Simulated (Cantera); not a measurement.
An isothermal, constant-pressure homogeneous reactor starts with C₂H₄ : O₂ : N₂ = 0.011 : 0.0027 : 1 (molar parts), equivalence ratio 12, at 1400 K and 1.01 bar.

Detailed kinetics in Cantera: GRI-Mech 3.0 (53 species, 325 reactions). GRI-Mech 3.0 was tuned for natural gas; its chemistry of ethylene as a main component is partial and can be far from experiment. GRI-Mech 3.0 stops at C3 and has no aromatics, soot or wall deposition, so with more carbon than oxygen in the feed, carbon stays in small species such as C2H2 where larger ones or solid carbon would form.

x: mole fraction; the columns are a selection and need not sum to one.

```
t (s)       x C₂H₄      x O₂     x H₂     x C₂H    x CH₂O      x OH       x H
--------  --------  --------  -------  --------  --------  --------  --------
1.00e-6     0.0109   0.00266  1.72e-8    <1e-12    <1e-12    <1e-12  1.67e-11
3.76e-6     0.0109   0.00266  6.48e-8    <1e-12  2.67e-12  1.01e-12  7.39e-11
1.41e-5     0.0109   0.00266        ?    <1e-12  3.14e-11  9.56e-12  3.48e-10
5.31e-5     0.0109   0.00266  9.22e-7    <1e-12  5.48e-10  7.83e-11   2.29e-9
0.000200    0.0108   0.00266  4.09e-6    <1e-12   5.03e-8   4.20e-9   1.18e-7
0.000751         ?         ?        ?         ?         ?         ?         ?
0.00282    0.00348  0.000656  0.00681   1.84e-8   9.76e-6   3.18e-7   1.92e-5
0.0106     0.00112  0.000260  0.00900   7.32e-9   1.61e-6   5.49e-8   8.50e-6
0.0399    0.000244   9.76e-5  0.00978   2.92e-9   3.23e-7   1.35e-8   3.49e-6
0.150      8.40e-5   2.81e-5  0.00990   1.12e-9   7.48e-8   4.13e-9   1.37e-6
0.564      7.05e-5   4.56e-6  0.00990  5.04e-10   1.21e-8   1.69e-9   6.17e-7
2.12       7.00e-5   7.05e-8  0.00993  3.98e-10   1.11e-9   1.30e-9   4.89e-7
7.98       7.06e-5    <1e-12   0.0100  3.95e-10  9.01e-10   1.24e-9   4.90e-7
30.0       7.23e-5    <1e-12   0.0103  3.89e-10  7.49e-10   1.09e-9   4.99e-7
```

Fill in the missing entries.


- 1.41e-5, x H₂: 2.44e-7
- 0.000751, x C₂H₄: 0.00769
- 0.000751, x O₂: 0.00176
- 0.000751, x H₂: 0.00278
- 0.000751, x C₂H: 5.90e-8
- 0.000751, x CH₂O: 5.16e-5
- 0.000751, x OH: 2.77e-6
- 0.000751, x H: 5.32e-5
